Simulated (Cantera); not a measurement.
A freely propagating, adiabatic, planar premixed flame of C₂H₄ : O₂ : N₂ = 1 : 2.5 : 9.4 (molar parts), equivalence ratio 1.2, unburnt at 448 K and 1.00 bar; multicomponent+Soret transport, grid criteria slope 0.08 and curve 0.16, no radiation.

Model: GRI-Mech 3.0 (53 species, 325 reactions), integrated in Cantera. GRI-Mech 3.0 was tuned for natural gas; its chemistry of ethylene as a main component is partial and can be far from experiment. Burning velocities carry a grid error of a few per cent, more on coarse grids.

**Question.** Predict: laminar burning velocity; thermal thickness; peak x(CH₂); peak x(HCN); peak x(HO₂).

**Answer.** 
```json
{
  "laminar_burning_velocity": "168 cm/s",
  "thermal_thickness": "0.227 mm",
  "peak x(CH₂)": "0.000129",
  "peak x(HCN)": "9.93e-6",
  "peak x(HO₂)": "0.000876"
}
```
